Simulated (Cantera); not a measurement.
## Premixed flame

A freely propagating, adiabatic, planar premixed flame of 5.57 % C₂H₄, 22.0 % O₂, 72.4 % N₂, equivalence ratio 0.76, unburnt at 525 K and 0.148 atm; mixture-averaged transport, grid criteria slope 0.08 and curve 0.16, no radiation.

Computed with Cantera and GRI-Mech 3.0 (53 species, 325 reactions). GRI-Mech 3.0 was tuned for natural gas; its chemistry of ethylene as a main component is partial and can be far from experiment. Burning velocities carry a grid error of a few per cent, more on coarse grids.

```csv
z (mm),T (K),u (m/s),x C₂H₄,x O₂,x CH₂,x C₂H₂,x HCO,x H₂O₂
-4.49,525,2.32,0.0557,0.220,<1e-8,<1e-8,<1e-8,<1e-8
-2.99,525,2.33,0.0557,0.220,<1e-8,1.97e-8,<1e-8,5.22e-8
-2.25,526,2.33,0.0556,0.220,<1e-8,2.22e-7,<1e-8,4.60e-7
-1.50,534,2.37,0.0554,0.219,<1e-8,2.78e-6,1.71e-8,3.75e-6
-0.749,739,3.32,0.0484,0.202,1.55e-6,0.000161,4.46e-6,3.10e-5
-0.374,1125,5.15,0.0309,0.168,1.58e-5,0.000789,6.07e-5,4.07e-5
0,1526,7.09,0.00934,0.125,5.15e-5,0.00131,0.000140,5.64e-6
0.374,1727,8.09,0.000976,0.0962,3.24e-5,0.000371,6.19e-5,2.68e-7
0.749,1776,8.33,4.21e-5,0.0830,3.73e-6,2.29e-5,7.12e-6,1.09e-7
1.50,1802,8.42,6.15e-8,0.0734,2.13e-8,3.98e-8,6.26e-8,9.72e-8
2.99,1834,8.53,<1e-8,0.0675,<1e-8,<1e-8,1.66e-8,8.86e-8
5.99,1874,8.68,<1e-8,0.0648,<1e-8,<1e-8,1.30e-8,7.62e-8
12.0,1930,8.90,<1e-8,0.0636,<1e-8,<1e-8,<1e-8,6.08e-8
```
x: mole fraction of selected species; z is measured from the peak of heat release.

The laminar burning velocity is 232 cm/s. The thermal thickness comes out as 1.50 mm and the peak x(CH₂) comes out as 5.53e-5. The peak x(C₂H₂) is 0.00134 and the peak x(HCO) is 0.000140. The peak x(H₂O₂) is 4.22e-5.
